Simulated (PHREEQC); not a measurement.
PHREEQC input (ion-association model, wateq4f.dat):

```
SOLUTION 1
  temp 25
  units mol/kgw
  pH 7 charge
  B 0.0246
  F 0.0264
  Cu(2) 0.0033
  Cl 0.2
END
```

Output (species under 1e-10 mol/kgw left out):

```
Initial solution 1.

-----------------------------Solution composition------------------------------

	Elements           Molality       Moles

	B                 2.460e-02   2.460e-02
	Cl                2.000e-01   2.000e-01
	Cu(2)             3.300e-03   3.300e-03
	F                 2.640e-02   2.640e-02

----------------------------Description of solution----------------------------

                                       pH  =   0.800      Charge balance
                                       pe  =   4.000
                        Activity of water  =   0.993
                 Ionic strength (mol/kgw)  =   2.078e-01
                       Mass of water (kg)  =   1.000e+00
                 Total alkalinity (eq/kg)  =  -2.198e-01
                       Temperature (°C)  =  25.00
                  Electrical balance (eq)  =   7.098e-13
 Percent error, 100*(Cat-|An|)/(Cat+|An|)  =   0.00
                               Iterations  =  11
                                  Total H  = 1.112743e+02
                                  Total O  = 5.556415e+01

----------------------------Distribution of species----------------------------

                                               Log       Log       Log    mole V
   Species          Molality    Activity  Molality  Activity     Gamma  cm³/mol

   H+              1.989e-01   1.583e-01    -0.701    -0.800    -0.099      0.00
   H2O             5.551e+01   9.927e-01     1.744    -0.003     0.000     18.07
B             2.460e-02
   H3BO3           1.913e-02   2.007e-02    -1.718    -1.698     0.021     (0)
   BF4-            5.020e-03   3.400e-03    -2.299    -2.468    -0.169     (0)
   BF3OH-          3.570e-04   2.419e-04    -3.447    -3.616    -0.169     (0)
   BF2(OH)2-       9.435e-05   6.391e-05    -4.025    -4.194    -0.169     (0)
   BF(OH)3-        2.551e-07   1.728e-07    -6.593    -6.762    -0.169     (0)
   H2BO3-          1.076e-10   7.292e-11    -9.968   -10.137    -0.169     (0)
Cl            2.000e-01
   Cl-             1.995e-01   1.414e-01    -0.700    -0.850    -0.149     (0)
   CuCl+           4.810e-04   3.442e-04    -3.318    -3.463    -0.145     (0)
   CuCl2           2.491e-05   2.614e-05    -4.604    -4.583     0.021     (0)
   CuCl3-          1.833e-08   1.311e-08    -7.737    -7.882    -0.145     (0)
Cu(2)         3.300e-03
   Cu+2            2.794e-03   9.043e-04    -2.554    -3.044    -0.490     (0)
   CuCl+           4.810e-04   3.442e-04    -3.318    -3.463    -0.145     (0)
   CuCl2           2.491e-05   2.614e-05    -4.604    -4.583     0.021     (0)
   CuF+            4.779e-07   3.560e-07    -6.321    -6.449    -0.128     (0)
   CuCl3-          1.833e-08   1.311e-08    -7.737    -7.882    -0.145     (0)
F             2.640e-02
   BF4-            5.020e-03   3.400e-03    -2.299    -2.468    -0.169     (0)
   HF              4.898e-03   5.138e-03    -2.310    -2.289     0.021     (0)
   BF3OH-          3.570e-04   2.419e-04    -3.447    -3.616    -0.169     (0)
   BF2(OH)2-       9.435e-05   6.391e-05    -4.025    -4.194    -0.169     (0)
   H2F2            6.558e-05   6.879e-05    -4.183    -4.162     0.021     (0)
   F-              3.074e-05   2.163e-05    -4.512    -4.665    -0.153     (0)
   HF2-            6.060e-07   4.265e-07    -6.218    -6.370    -0.153     (0)
   CuF+            4.779e-07   3.560e-07    -6.321    -6.449    -0.128     (0)
   BF(OH)3-        2.551e-07   1.728e-07    -6.593    -6.762    -0.169     (0)

------------------------------Saturation indices-------------------------------

  Phase               SI** log IAP   log K(298 K,   1 atm)

  Atacamite       -11.89     -4.55    7.34  Cu2(OH)3Cl
  Cu(OH)2         -10.09     -1.45    8.64  Cu(OH)2
  CuF2            -11.75    -12.37   -0.62  CuF2
  CuF2:2H2O        -7.83    -12.38   -4.55  CuF2:2H2O
  H2(g)            -9.60    -12.75   -3.15  H2
  H2O(g)           -1.51     -0.00    1.51  H2O
  Melanothallite   -8.47     -4.74    3.73  CuCl2
  O2(g)           -63.99    -66.88   -2.89  O2
  Tenorite         -9.07     -1.45    7.62  CuO

**For a gas, SI = log10(fugacity). Fugacity = pressure * phi / 1 atm.
  For ideal gases, phi = 1.
```

This is a speciation only: nothing precipitates in the calculation. Species that the database lacks are ignored. Real BF4- forms and hydrolyses slowly; the run takes it at equilibrium. Rows of some solids may be left out of the saturation table. The pe isn't typed and stays at its default of 4, so the indices of metals, sulfur and redox gases mean little.
